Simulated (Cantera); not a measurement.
# Dilute partial oxidation

A perfectly stirred reactor is fed with 0.601 % C2H6, 0.945 % O2, 98.5 % N2, at 6.50 bar; it is held at 1075 K, and followed from long to short residence time.

Model: GRI-Mech 3.0 (53 species, 325 reactions), integrated in Cantera.

| τ (s) | x C2H6 | x O2 | x N2O | x H | x NO | x CO2 | x H2O |
|---|---|---|---|---|---|---|---|
| 2.6 | 0.000160 | 0.000364 | 1.44e-8 | 1.19e-7 | 2.72e-11 | 0.00237 | 0.00717 |
| 1.2 | 0.000227 | 0.000542 | 1.57e-8 | 1.62e-7 | 3.07e-11 | 0.00211 | 0.00732 |
| 0.51 | 0.000334 | 0.000837 | 1.55e-8 | 2.24e-7 | 3.33e-11 | 0.00180 | 0.00744 |
| 0.22 | 0.000483 | 0.00126 | 1.39e-8 | 3.00e-7 | 3.47e-11 | 0.00148 | 0.00745 |
| 0.099 | 0.000675 | 0.00185 | 1.16e-8 | 3.85e-7 | 3.37e-11 | 0.00116 | 0.00730 |
| 0.044 | 0.000949 | 0.00270 | 9.01e-9 | 4.71e-7 | 2.82e-11 | 0.000828 | 0.00688 |
| 0.019 | 0.00140 | 0.00404 | 6.29e-9 | 5.15e-7 | 1.59e-11 | 0.000471 | 0.00596 |
| 0.0085 | 0.00241 | 0.00637 | 3.51e-9 | 3.69e-7 | 2.52e-12 | 0.000127 | 0.00390 |
| 0.0037 | 0.00600 | 0.00945 | 3.23e-11 | 4.76e-10 | <1e-12 | 2.60e-11 | 1.76e-6 |
| 0.0017 | 0.00600 | 0.00945 | 6.33e-12 | 2.48e-10 | <1e-12 | 4.39e-12 | 2.50e-7 |
| 0.00073 | 0.00601 | 0.00945 | <1e-12 | 1.42e-10 | <1e-12 | <1e-12 | 3.78e-8 |
x: mole fraction; the columns are a selection and need not sum to one.
